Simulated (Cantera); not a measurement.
Cantera run:

```python
import numpy as np
import cantera as ct

gas_names = """
    AL ALC ALN ALO ALO2 AL2 AL2O AL2O2 C CN CO CO2 C2 CCN CNC C2N2 C2O C3 C3O2 C4 C4N2 C5 N NCO NO NO2
    NO3 N2 N2O O O2 O3
""".split()
cond_names = """
    AL(cr) AL(L) ALN(s) AL2O3(a) AL2O3(L) C(gr)
""".split()


def load(file, names, dense=False):
    # The tables refer to 1 bar. Condensed volumes are neglected.
    table = {s.name: s for s in ct.Species.list_from_file(file)}
    out = []
    for n in names:
        d = dict(table[n].input_data)
        d["thermo"] = dict(d["thermo"], **{"reference-pressure": 1e5})
        if dense:
            d["equation-of-state"] = {"model": "constant-volume", "density": "1e6 g/cm^3"}
        out.append(ct.Species.from_dict(d))
    return out


gas = ct.Solution(thermo="ideal-gas", species=load("nasa_gas.yaml", gas_names))
cond = {s.name: ct.Solution(thermo="fixed-stoichiometry", species=[s], name=s.name)
        for s in load("nasa_condensed.yaml", cond_names, dense=True)}
atoms = {
    'Al': {'AL': 1},
    'CO': {'C': 1, 'O': 1},
    'N2': {'N': 2},
}
top_T = {'ALN(s)': 2750, 'C(gr)': 4500}  # K; cautious upper limits of use, not melting points


def equilibrate(T, P, feed):
    n = {}
    for name, mol in feed.items():
        for a, k in atoms[name].items():
            n[a] = n.get(a, 0.0) + k * mol
    gas.TPX = T, P, n
    mass = sum(n.values()) * gas.mean_molecular_weight
    gas.equilibrate("TP")
    valid = [c for c in cond.values() if c.min_temp <= T <= top_T.get(c.name, c.max_temp)]
    mix = ct.Mixture([(gas, mass / gas.mean_molecular_weight)] + [(c, 0.0) for c in valid])
    mix.T, mix.P = T, P
    mix.equilibrate("TP", solver="vcs", rtol=1e-11, max_steps=5000)
    return mix


results = []
P = 540000  # Pa
for T in [1248, 1323, 1398, 1473, 1548, 1623, 1698, 1773, 1848, 1923]:
    for m in [2.5, 3.5, 4.8, 6.5, 9, 12, 17]:
        feed = {'Al': 1, 'CO': m, 'N2': 61}  # mol
        mix = equilibrate(T, P, feed)
        results.append((T, P, feed, dict(zip(mix.species_names, mix.species_moles))))

for T, P, feed, n in results:
    print(f"{T:7g} {feed['CO']:10.4g}  " + (" + ".join(c for c in cond_names if n.get(c, 0) > 1e-12) or "gas only"))
```

Output:

```
   1248        2.5  AL2O3(a) + C(gr)
   1248        3.5  AL2O3(a) + C(gr)
   1248        4.8  AL2O3(a) + C(gr)
   1248        6.5  AL2O3(a) + C(gr)
   1248          9  AL2O3(a) + C(gr)
   1248         12  AL2O3(a) + C(gr)
   1248         17  AL2O3(a) + C(gr)
   1323        2.5  AL2O3(a) + C(gr)
   1323        3.5  AL2O3(a) + C(gr)
   1323        4.8  AL2O3(a) + C(gr)
   1323        6.5  AL2O3(a) + C(gr)
   1323          9  AL2O3(a) + C(gr)
   1323         12  AL2O3(a) + C(gr)
   1323         17  AL2O3(a) + C(gr)
   1398        2.5  AL2O3(a) + C(gr)
   1398        3.5  AL2O3(a) + C(gr)
   1398        4.8  AL2O3(a) + C(gr)
   1398        6.5  AL2O3(a) + C(gr)
   1398          9  AL2O3(a) + C(gr)
   1398         12  AL2O3(a) + C(gr)
   1398         17  AL2O3(a) + C(gr)
   1473        2.5  AL2O3(a) + C(gr)
   1473        3.5  AL2O3(a) + C(gr)
   1473        4.8  AL2O3(a) + C(gr)
   1473        6.5  AL2O3(a) + C(gr)
   1473          9  AL2O3(a) + C(gr)
   1473         12  AL2O3(a) + C(gr)
   1473         17  AL2O3(a) + C(gr)
   1548        2.5  AL2O3(a) + C(gr)
   1548        3.5  AL2O3(a) + C(gr)
   1548        4.8  AL2O3(a) + C(gr)
   1548        6.5  AL2O3(a) + C(gr)
   1548          9  AL2O3(a) + C(gr)
   1548         12  AL2O3(a) + C(gr)
   1548         17  AL2O3(a) + C(gr)
   1623        2.5  ALN(s) + AL2O3(a) + C(gr)
   1623        3.5  AL2O3(a) + C(gr)
   1623        4.8  AL2O3(a) + C(gr)
   1623        6.5  AL2O3(a) + C(gr)
   1623          9  AL2O3(a) + C(gr)
   1623         12  AL2O3(a) + C(gr)
   1623         17  AL2O3(a) + C(gr)
   1698        2.5  ALN(s) + AL2O3(a) + C(gr)
   1698        3.5  ALN(s) + AL2O3(a) + C(gr)
   1698        4.8  AL2O3(a) + C(gr)
   1698        6.5  AL2O3(a) + C(gr)
   1698          9  AL2O3(a) + C(gr)
   1698         12  AL2O3(a) + C(gr)
   1698         17  AL2O3(a) + C(gr)
   1773        2.5  ALN(s) + C(gr)
   1773        3.5  ALN(s) + C(gr)
   1773        4.8  ALN(s) + C(gr)
   1773        6.5  AL2O3(a) + C(gr)
   1773          9  AL2O3(a) + C(gr)
   1773         12  AL2O3(a) + C(gr)
   1773         17  AL2O3(a) + C(gr)
   1848        2.5  ALN(s)
   1848        3.5  ALN(s) + C(gr)
   1848        4.8  ALN(s) + C(gr)
   1848        6.5  ALN(s) + C(gr)
   1848          9  ALN(s) + C(gr)
   1848         12  AL2O3(a) + C(gr)
   1848         17  AL2O3(a) + C(gr)
   1923        2.5  ALN(s)
   1923        3.5  ALN(s)
   1923        4.8  ALN(s)
   1923        6.5  ALN(s) + C(gr)
   1923          9  ALN(s) + C(gr)
   1923         12  ALN(s) + C(gr)
   1923         17  ALN(s) + C(gr)
```

These are equilibrium values from Cantera (NASA tables, ideal gas, pure condensed phases), not measurements of a reactor. Mutual solubility and eutectic melting of coexisting phases are not modelled. Condensed phases not in the tables: aluminium oxynitride.
